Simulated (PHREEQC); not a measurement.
A solution holds 0.0035 mol PbCl2 and 0.064 mol HNO3 per kg of water, at 25 °C. It is in equilibrium with CO2 at log p = -1 (atm). Otherwise closed; pH follows from the charge balance.

Equilibrium calculation in PHREEQC: ion-association model, wateq4f.dat.

Each row changes one thing in this solution. Precipitation was switched off in this run.

| case | pH | ionic strength (mol/kgw) | Pb+2 (mol/kgw) | PbNO3+ (mol/kgw) | PbCl+ (mol/kgw) | HCO3- (mol/kgw) | SI of Cotunnite (PbCl2) | SI of Cerrusite (PbCO3) |
|---|---|---|---|---|---|---|---|---|
| as made | 1.27 | 0.0722 | 0.00236 | 0.000880 | 0.000256 | 3.48e-8 | -2.79 | -6.49 |
| HNO3 from 0.064 to 0.64 mol/kgw | 0.32 | 0.646 | 0.00104 | 0.00239 | 7.39e-5 | 4.52e-9 | -3.45 | -8.89 |
| diluted 100-fold with water | 3.21 | 0.000747 | 3.46e-5 | 2.89e-7 | 8.50e-8 | 2.50e-6 | -8.08 | -4.12 |
| HNO3 from 0.064 to 0.128 mol/kgw | 0.98 | 0.136 | 0.00206 | 0.00126 | 0.000185 | 1.88e-8 | -2.98 | -7.21 |
| 0.025 mol/kgw LiF added | 1.48 | 0.0728 | 0.00236 | 0.000876 | 0.000255 | 5.63e-8 | -2.80 | -6.08 |
| PbCl2 from 0.0035 to 0.0175 mol/kgw | 1.28 | 0.101 | 0.00986 | 0.00318 | 0.00434 | 3.63e-8 | -0.93 | -5.90 |

Some of these states are supersaturated (in Matlockite, for instance). wateq4f.dat counts part of the HF as a dimer, H2F2, which phreeqc.dat doesn't know; its constant is uncertain.
